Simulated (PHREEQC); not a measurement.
PHREEQC input (ion-association model, wateq4f.dat):

```
SOLUTION_SPECIES
  PO4-3 + 3H+ = H3PO4  # constants of phreeqc.dat
    -log_k 21.721
    -delta_h -10.1 kJ
SOLUTION 1
  temp 25
  units mol/kgw
  pH 7 charge
  P 0.0018
  K 0.0018
  Cl 0.0043
END
```

Output:

```
Initial solution 1.

-----------------------------Solution composition------------------------------

	Elements           Molality       Moles

	Cl                4.300e-03   4.300e-03
	K                 1.800e-03   1.800e-03
	P                 1.800e-03   1.800e-03

----------------------------Description of solution----------------------------

                                       pH  =   2.460      Charge balance
                                       pe  =   4.000
                        Activity of water  =   1.000
                 Ionic strength (mol/kgw)  =   5.523e-03
                       Mass of water (kg)  =   1.000e+00
                 Total alkalinity (eq/kg)  =  -4.300e-03
                       Temperature (°C)  =  25.00
                  Electrical balance (eq)  =  -1.148e-13
 Percent error, 100*(Cat-|An|)/(Cat+|An|)  =  -0.00
                               Iterations  =   9
                                  Total H  = 1.110203e+02
                                  Total O  = 5.551342e+01

----------------------------Distribution of species----------------------------

                                               Log       Log       Log    mole V
   Species          Molality    Activity  Molality  Activity     Gamma  cm³/mol

   H+              3.723e-03   3.466e-03    -2.429    -2.460    -0.031      0.00
   OH-             3.130e-12   2.888e-12   -11.505   -11.539    -0.035     (0)
   H2O             5.551e+01   9.998e-01     1.744    -0.000     0.000     18.07
Cl            4.300e-03
   Cl-             4.300e-03   3.969e-03    -2.367    -2.401    -0.035     (0)
H(0)          1.699e-16
   H2              8.493e-17   8.504e-17   -16.071   -16.070     0.001     (0)
K             1.800e-03
   K+              1.800e-03   1.661e-03    -2.745    -2.780    -0.035     (0)
   KHPO4-          7.096e-11   6.570e-11   -10.149   -10.182    -0.033     (0)
O(0)          0.000e+00
   O2              0.000e+00   0.000e+00   -60.240   -60.239     0.001     (0)
P             1.800e-03
   H2PO4-          1.223e-03   1.132e-03    -2.913    -2.946    -0.033     (0)
   H3PO4           5.770e-04   5.778e-04    -3.239    -3.238     0.001     (0)
   HPO4-2          2.768e-08   2.028e-08    -7.558    -7.693    -0.135     (0)
   KHPO4-          7.096e-11   6.570e-11   -10.149   -10.182    -0.033     (0)
   PO4-3           5.313e-18   2.638e-18   -17.275   -17.579    -0.304     (0)

------------------------------Saturation indices-------------------------------

  Phase               SI** log IAP   log K(298 K,   1 atm)

  H2(g)           -12.92    -16.07   -3.15  H2
  H2O(g)           -1.51     -0.00    1.51  H2O
  O2(g)           -57.35    -60.24   -2.89  O2

**For a gas, SI = log10(fugacity). Fugacity = pressure * phi / 1 atm.
  For ideal gases, phi = 1.
```

No solid was allowed to form. Species that the database lacks are ignored. H3PO4, which wateq4f.dat lacks, is added to it with the constant of phreeqc.dat. Rows of some solids may be left out of the saturation table. The pe isn't typed and stays at its default of 4, so the indices of metals, sulfur and redox gases mean little.
